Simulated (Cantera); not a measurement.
Standard-state values (1 bar) from the NASA 1993 polynomials, evaluated with Cantera. Values are per mole of reaction as written; species without (g) are pure solids or liquids, kept so even where they would boil at 1 bar.

Question: Between 300 and 2473 K, where is each reaction favourable under standard conditions?
- B3O3F3(g) + 2 N2(g) = NF3(g) + 3 B + 3 NO(g)
- 6 NO(g) + 4 B + 9 F2(g) = 2 B2O3(g) + 6 NF3(g)

Answer: 
- B3O3F3(g) + 2 N2(g) = NF3(g) + 3 B + 3 NO(g): ΔG° is 2452 kJ at 300 K and 2027 kJ at 2473 K; it stays positive (K < 1). ΔH° is 2673 kJ and ΔS° 261 J/K at 2473 K.
- 6 NO(g) + 4 B + 9 F2(g) = 2 B2O3(g) + 6 NF3(g): ΔG° is -2716 kJ at 300 K and -606 kJ at 2473 K; it stays negative (K > 1). ΔH° is -3148 kJ and ΔS° -1028 J/K at 2473 K.
